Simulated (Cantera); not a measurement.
What does this Cantera script print?

```python
import numpy as np
import cantera as ct

gas_names = """
    C CO CO2 C2 C2O C3 C3O2 C4 C5 Fe FeC5O5 FeO O O2 O3
""".split()
cond_names = """
    C(gr) Fe(a) Fe(c) Fe(d) Fe(L) FeC5O5(L) FeO(s) FeO(L) Fe2O3(s) Fe3O4(s)
""".split()


# ... load() reads the species with a 1 bar reference pressure and builds the phases ...
atoms = {
    'Fe2O3': {'Fe': 2, 'O': 3},
    'O2': {'O': 2},
    'CO2': {'C': 1, 'O': 2},
}
top_T = {'C(gr)': 4500, 'Fe2O3(s)': 1830, 'Fe3O4(s)': 1870}  # K; cautious upper limits of use, not melting points


# ... equilibrate(T, P, feed) seeds the gas with the atoms and calls Mixture.equilibrate('TP', solver="vcs", rtol=1e-11, max_steps=5000) ...
results = []
feed = {'Fe2O3': 1, 'O2': 0.69, 'CO2': 0.13}  # mol
for P in [1000, 2600, 6700, 17000, 45000, 120000, 300000, 770000, 2000000]:
    for T in [1225, 1300, 1375, 1450, 1525, 1600, 1675, 1750, 1825]:
        mix = equilibrate(T, P, feed)
        results.append((T, P, feed, dict(zip(mix.species_names, mix.species_moles))))

for T, P, feed, n in results:
    print(f"{T:7g} {P:10.4g}  " + (" + ".join(c for c in cond_names if n.get(c, 0) > 1e-12) or "gas only"))
```

Output:

```
   1225       1000  Fe2O3(s)
   1300       1000  Fe2O3(s)
   1375       1000  Fe2O3(s)
   1450       1000  Fe2O3(s)
   1525       1000  Fe3O4(s)
   1600       1000  Fe3O4(s)
   1675       1000  Fe3O4(s)
   1750       1000  Fe3O4(s)
   1825       1000  Fe3O4(s)
   1225       2600  Fe2O3(s)
   1300       2600  Fe2O3(s)
   1375       2600  Fe2O3(s)
   1450       2600  Fe2O3(s)
   1525       2600  Fe2O3(s)
   1600       2600  Fe3O4(s)
   1675       2600  Fe3O4(s)
   1750       2600  Fe3O4(s)
   1825       2600  Fe3O4(s)
   1225       6700  Fe2O3(s)
   1300       6700  Fe2O3(s)
   1375       6700  Fe2O3(s)
   1450       6700  Fe2O3(s)
   1525       6700  Fe2O3(s)
   1600       6700  Fe2O3(s)
   1675       6700  Fe3O4(s)
   1750       6700  Fe3O4(s)
   1825       6700  Fe3O4(s)
   1225    1.7e+04  Fe2O3(s)
   1300    1.7e+04  Fe2O3(s)
   1375    1.7e+04  Fe2O3(s)
   1450    1.7e+04  Fe2O3(s)
   1525    1.7e+04  Fe2O3(s)
   1600    1.7e+04  Fe2O3(s)
   1675    1.7e+04  Fe3O4(s)
   1750    1.7e+04  Fe3O4(s)
   1825    1.7e+04  Fe3O4(s)
   1225    4.5e+04  Fe2O3(s)
   1300    4.5e+04  Fe2O3(s)
   1375    4.5e+04  Fe2O3(s)
   1450    4.5e+04  Fe2O3(s)
   1525    4.5e+04  Fe2O3(s)
   1600    4.5e+04  Fe2O3(s)
   1675    4.5e+04  Fe2O3(s)
   1750    4.5e+04  Fe3O4(s)
   1825    4.5e+04  Fe3O4(s)
   1225    1.2e+05  Fe2O3(s)
   1300    1.2e+05  Fe2O3(s)
   1375    1.2e+05  Fe2O3(s)
   1450    1.2e+05  Fe2O3(s)
   1525    1.2e+05  Fe2O3(s)
   1600    1.2e+05  Fe2O3(s)
   1675    1.2e+05  Fe2O3(s)
   1750    1.2e+05  Fe3O4(s)
   1825    1.2e+05  Fe3O4(s)
   1225      3e+05  Fe2O3(s)
   1300      3e+05  Fe2O3(s)
   1375      3e+05  Fe2O3(s)
   1450      3e+05  Fe2O3(s)
   1525      3e+05  Fe2O3(s)
   1600      3e+05  Fe2O3(s)
   1675      3e+05  Fe2O3(s)
   1750      3e+05  Fe2O3(s)
   1825      3e+05  Fe3O4(s)
   1225    7.7e+05  Fe2O3(s)
   1300    7.7e+05  Fe2O3(s)
   1375    7.7e+05  Fe2O3(s)
   1450    7.7e+05  Fe2O3(s)
   1525    7.7e+05  Fe2O3(s)
   1600    7.7e+05  Fe2O3(s)
   1675    7.7e+05  Fe2O3(s)
   1750    7.7e+05  Fe2O3(s)
   1825    7.7e+05  Fe2O3(s)
   1225      2e+06  Fe2O3(s)
   1300      2e+06  Fe2O3(s)
   1375      2e+06  Fe2O3(s)
   1450      2e+06  Fe2O3(s)
   1525      2e+06  Fe2O3(s)
   1600      2e+06  Fe2O3(s)
   1675      2e+06  Fe2O3(s)
   1750      2e+06  Fe2O3(s)
   1825      2e+06  Fe2O3(s)
```

Cantera equilibrium calculation (NASA polynomials, part measured and part estimated; ideal gas, pure solids and liquids).
